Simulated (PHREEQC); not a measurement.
A made-up water analysis in mg/kgw, 20 °C, pH 7.12, pe 2:

| constituent | mg/kgw |
|---|---|
| Na | 3150 |
| K | 249 |
| Ca | 78.5 |
| Mg | 541 |
| Cl | 5810 |
| S(6) as SO4 | 1260 |
| Alkalinity as HCO3 | 12.5 |
| Sr | 102 |
| Br | 129 |
| Ba | 2.75 |

Cl is adjusted to close the charge balance.
Valence states are taken as typed.

The numbers come from PHREEQC with the ion-association model, phreeqc.dat.

| quantity | before | after |
|---|---|---|
| ionic strength (mol/kgw) | 0.216 | 0.205 |
| SO4-2 (mol/kgw) | 0.00814 | 0.00554 |
| MgSO4 (mol/kgw) | 0.00299 | 0.00582 |
| NaSO4- (mol/kgw) | 0.00154 | 0.00130 |
| CaSO4 (mol/kgw) | 0.000211 | 0.000169 |
| SI of Celestite (SrSO4) | +0.52 | +0.66 |
| SI of Gypsum (CaSO4:2H2O) | -1.31 | -1.39 |

Name the change that produced these shifts.
(A) temperature from 20 to 90 °C at the same typed pH
(B) Ba from 2.75 to 1.38 mg/kgw
(C) S(6) from 1260 to 630 mg/kgw
(D) pH from 7.12 to 7.42 at the same alkalinity

A, temperature from 20 to 90 °C at the same typed pH

No solid was allowed to form. Some of these states are supersaturated (in Barite, Celestite, for instance). Away from 25 °C the constants follow the database's enthalpies or fits; those with neither stay at their 25 °C values.
